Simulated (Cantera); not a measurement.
Input (Python, Cantera) and output of one run.

```python
import numpy as np
import cantera as ct

gas_names = """
    C CF CF2 CF3 CF4 CH CHF3 CH2 CH2F2 CH3 CH3F CH4 C2 C2F2 C2F4 C2H C2HF C2H2,acetylene C2H2,vinylidene
    C2H3,vinyl C2H4 C2H5 C2H6 C3 C3H3,propargyl C3H4,allene C3H4,propyne C3H4,cyclo- C3H5,allyl
    C3H6,propylene C3H6,cyclo- C3H7,n-propyl C3H7,i-propyl C3H8 C4 C4H2 C4H4,1,3-cyclo- C4H6,butadiene
    C4H6,2-butyne C4H6,cyclo- C4H8,1-butene C4H8,cis2-buten C4H8,tr2-butene C4H8,isobutene C4H8,cyclo-
    C4H9,n-butyl C4H9,i-butyl C4H9,s-butyl C4H9,t-butyl C4H10,isobutane C4H10,n-butane C5 C5H6,1,3cyclo-
    C5H8,cyclo- C5H10,1-pentene C5H10,cyclo- C5H11,pentyl C5H11,t-pentyl C5H12,n-pentane C5H12,i-pentane
    CH3C(CH3)2CH3 C6H2 C6H5,phenyl C6H6 C6H10,cyclo- C6H12,1-hexene C6H12,cyclo- C6H13,n-hexyl
    C7H7,benzyl C7H8 C7H14,1-heptene C7H15,n-heptyl C7H16,n-heptane C8H8,styrene C8H10,ethylbenz
    C8H16,1-octene C8H17,n-octyl C8H18,isooctane C8H18,n-octane C9H19,n-nonyl C10H8,naphthale
    C10H21,n-decyl C12H9,o-bipheny C12H10,bipheny F F2 H HF H2 H2F2 H3F3 H4F4 H5F5 H6F6 H7F7
""".split()
cond_names = """
    C(gr) C6H6(L) C7H8(L) C8H18(L),n-octa
""".split()


def load(file, names, dense=False):
    # The tables refer to 1 bar. Condensed volumes are neglected.
    table = {s.name: s for s in ct.Species.list_from_file(file)}
    out = []
    for n in names:
        d = dict(table[n].input_data)
        d["thermo"] = dict(d["thermo"], **{"reference-pressure": 1e5})
        if dense:
            d["equation-of-state"] = {"model": "constant-volume", "density": "1e6 g/cm^3"}
        out.append(ct.Species.from_dict(d))
    return out


gas = ct.Solution(thermo="ideal-gas", species=load("nasa_gas.yaml", gas_names))
cond = {s.name: ct.Solution(thermo="fixed-stoichiometry", species=[s], name=s.name)
        for s in load("nasa_condensed.yaml", cond_names, dense=True)}
atoms = {
    'C2F6': {'C': 2, 'F': 6},
    'H2': {'H': 2},
}
top_T = {'C(gr)': 4500}  # K; cautious upper limits of use, not melting points


def equilibrate(T, P, feed):
    n = {}
    for name, mol in feed.items():
        for a, k in atoms[name].items():
            n[a] = n.get(a, 0.0) + k * mol
    gas.TPX = T, P, n
    mass = sum(n.values()) * gas.mean_molecular_weight
    gas.equilibrate("TP")
    valid = [c for c in cond.values() if c.min_temp <= T <= top_T.get(c.name, c.max_temp)]
    mix = ct.Mixture([(gas, mass / gas.mean_molecular_weight)] + [(c, 0.0) for c in valid])
    mix.T, mix.P = T, P
    mix.equilibrate("TP", solver="vcs", rtol=1e-11, max_steps=5000)
    return mix


results = []
feed = {'C2F6': 1, 'H2': 0.44}  # mol
T = 2075  # K
for P in [1, 5.2, 27, 140, 720, 3700, 19000, 100000]:
    mix = equilibrate(T, P, feed)
    results.append((T, P, feed, dict(zip(mix.species_names, mix.species_moles))))

top = {s: max(r[3][s] / sum(r[3][g] for g in gas_names) for r in results) for s in gas_names}
cols = sorted((s for s in top if top[s] > 1e-06), key=lambda s: -top[s])[:5]
seen = [c for c in cond_names if any(r[3].get(c, 0) > 1e-12 for r in results)]
print("log10 of partial pressures in bar; condensed amounts in mol")
print(f"{'P/Pa':>10s}" + "".join(f"{s[:9]:>10s}" for s in cols + seen))
for T, P, feed, n in results:
    ng = sum(n[g] for g in gas_names)
    print(f"{P:10.4g}" + "".join(f"{np.log10(max(n[s] / ng * P / 1e5, 1e-99)):10.3f}" for s in cols)
          + "".join(f"{n.get(c, 0):10.4g}" for c in seen))
```

Result:

```
log10 of partial pressures in bar; condensed amounts in mol
      P/Pa         F       CF4        HF       CF2       CF3     C(gr)
         1    -5.088    -9.760    -5.822    -6.573    -9.645     1.812
       5.2    -4.426    -7.112    -5.071    -5.249    -7.659      1.38
        27    -3.880    -4.930    -4.258    -4.158    -6.023    0.6771
       140    -3.521    -3.495    -3.395    -3.440    -4.946    0.4787
       720    -3.280    -2.528    -2.595    -2.957    -4.221    0.5681
      3700    -3.079    -1.723    -1.847    -2.555    -3.618    0.6427
   1.9e+04    -2.892    -0.976    -1.122    -2.181    -3.057    0.6827
     1e+05    -2.708    -0.239    -0.394    -1.813    -2.505    0.7025
```

These are equilibrium values from Cantera (NASA tables, ideal gas, pure condensed phases), not measurements of a reactor. The feed counts by its element totals alone. Gases not in the tables: C2F6 and larger saturated fluorocarbons.
